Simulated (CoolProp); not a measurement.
CHF3 (R23) at 293.15 K and 3.24 MPa is throttled through a valve to 1.86 MPa with no heat exchange. Each further row changes one setting.

Model: reference Helmholtz-energy equation of state, Penoncello 2003, in CoolProp.

```csv
case,temperature change (K),final density (kg/m³)
as stated,-22.0,(withheld)
outlet pressure 0.558 MPa,-49.4,(withheld)
outlet pressure 2.42 MPa,(withheld),(withheld)
```

**Question.** Fill in the missing entries.

**Answer.** 
- as stated, final density (kg/m³): 76.1
- outlet pressure 0.558 MPa, final density (kg/m³): 21.3
- outlet pressure 2.42 MPa, temperature change (K): -12.4
- outlet pressure 2.42 MPa, final density (kg/m³): 102
